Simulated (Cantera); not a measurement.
Predominance diagram of B at 1352 °C against the partial pressures of O2 and N2 (log10, bar). Cantera with NASA thermochemical tables; ideal gases at 1 bar, condensed phases pure. Candidates: B(s), BN(s), B2O3(l). Only these pure phases compete in this equilibrium. 

**Question.** Which phase is stable at these pairs, and which metal-bearing vapour leads over it? (-17.4, -5.5); (-5.9, -2.2); (-2.5, -8.8); (-9.4, -7.7); (-4.8, 1); (-22, -3.3); (-17.4, -0.1)

**Answer.** 
```json
[
 {"log p(O2)": "-17.4", "log p(N2)": "-5.5", "phase": "B2O3(l)", "chief vapour": "B2O3", "log p (bar)": "-3.6"},
 {"log p(O2)": "-5.9", "log p(N2)": "-2.2", "phase": "B2O3(l)", "chief vapour": "B2O3", "log p (bar)": "-3.6"},
 {"log p(O2)": "-2.5", "log p(N2)": "-8.8", "phase": "B2O3(l)", "chief vapour": "B2O3", "log p (bar)": "-3.6"},
 {"log p(O2)": "-9.4", "log p(N2)": "-7.7", "phase": "B2O3(l)", "chief vapour": "B2O3", "log p (bar)": "-3.6"},
 {"log p(O2)": "-4.8", "log p(N2)": "1", "phase": "B2O3(l)", "chief vapour": "B2O3", "log p (bar)": "-3.6"},
 {"log p(O2)": "-22", "log p(N2)": "-3.3", "phase": "BN(s)", "chief vapour": "BO", "log p (bar)": "-8.0"},
 {"log p(O2)": "-17.4", "log p(N2)": "-0.1", "phase": "BN(s)", "chief vapour": "BO", "log p (bar)": "-7.3"}
]
```
